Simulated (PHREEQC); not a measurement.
**Ultrapure water in contact with air or piping: an equilibrium model**

Model water analysis in mg/kgw, 70 °C, pH 6.87, pe -1.4:

| constituent | mg/kgw |
|---|---|
| Na | 0.145 |
| K | 0.0886 |
| Ca | 0.401 |
| Mg | 0.161 |
| Cl | 0.726 |
| S(6) as SO4 | 0.721 |
| Alkalinity as HCO3 | 0.423 |
| Br | 0.0346 |
| B | 6.83e-05 |
| F | 8.08e-05 |
| Sr | 0.00141 |
| Ba | 0.00943 |
| Mn(2) | 0.0397 |

Cl is adjusted to close the charge balance.
Valence states are taken as typed.

Equilibrium calculation in PHREEQC: ion-association model, wateq4f.dat.

Each row changes one thing in this solution. This is a speciation only: nothing precipitates in the calculation.

```tsv
case	HCO3- (mol/kgw)	CO2 (mol/kgw)	MgSO4 (mol/kgw)	CaSO4 (mol/kgw)	MgOH+ (mol/kgw)	CO3-2 (mol/kgw)	SI of Barite (BaSO4)	SI of Rhodochrosite (MnCO3)
as made	5.90e-6	1.60e-6	2.90e-8	1.97e-8	5.87e-9	3.36e-9	-2.77	-3.39
all concentrations times 2 at the same typed pH	1.28e-5	3.46e-6	1.11e-7	7.53e-8	1.15e-8	7.38e-9	-2.19	-2.76
temperature from 70 to 75 °C at the same typed pH	5.58e-6	1.57e-6	3.18e-8	…	…	3.20e-9	-2.79	…
Ba from 0.00943 to 0.00471 mg/kgw	5.90e-6	1.60e-6	2.90e-8	1.97e-8	5.87e-9	3.36e-9	-3.07	-3.39
```

Q: Fill in the missing entries.

A: 
- temperature from 70 to 75 °C at the same typed pH, CaSO4 (mol/kgw): 2.03e-8
- temperature from 70 to 75 °C at the same typed pH, MgOH+ (mol/kgw): 8.20e-9
- temperature from 70 to 75 °C at the same typed pH, SI of Rhodochrosite (MnCO3): -3.40

Away from 25 °C the constants follow the database's enthalpies or fits; those with neither stay at their 25 °C values. Real BF4- forms and hydrolyses slowly; the run takes it at equilibrium.
